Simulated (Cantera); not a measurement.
Stirred combustor or abatement burner

A perfectly stirred reactor is fed with C2H6 : O2 : N2 = 1 : 7.45 : 32 (molar parts), at 2.10 bar; it is adiabatic with a 348 K inlet, and is followed from long to short residence time, starting on the burning branch (τ in s: 0.036, 0.016, 0.0068, 0.003, 0.0013, 0.00057, 0.00025, 0.00011, 4.8e-05, 2.1e-05).

Model: GRI-Mech 3.0 (53 species, 325 reactions), integrated in Cantera.

```
τ (s)    T (K)   x C2H6    x O2    x HO2  x CH2CO      x H2
-------  -----  -------  ------  -------  -------  --------
0.036     1376  1.30e-5  0.0971  1.31e-5  1.86e-5   3.55e-5
0.016     1366  2.46e-5  0.0977  2.27e-5  3.13e-5   6.95e-5
0.0068    1339  5.97e-5  0.0993  4.52e-5  6.37e-5  0.000171
0.0030     348   0.0247   0.184   <1e-12   <1e-12    <1e-12
0.0013     348   0.0247   0.184   <1e-12   <1e-12    <1e-12
0.00057    348   0.0247   0.184   <1e-12   <1e-12    <1e-12
0.00025    348   0.0247   0.184   <1e-12   <1e-12    <1e-12
0.00011    348   0.0247   0.184   <1e-12   <1e-12    <1e-12
4.8e-5     348   0.0247   0.184   <1e-12   <1e-12    <1e-12
2.1e-5     348   0.0247   0.184   <1e-12   <1e-12    <1e-12
```
x: mole fraction; the columns are a selection and need not sum to one.
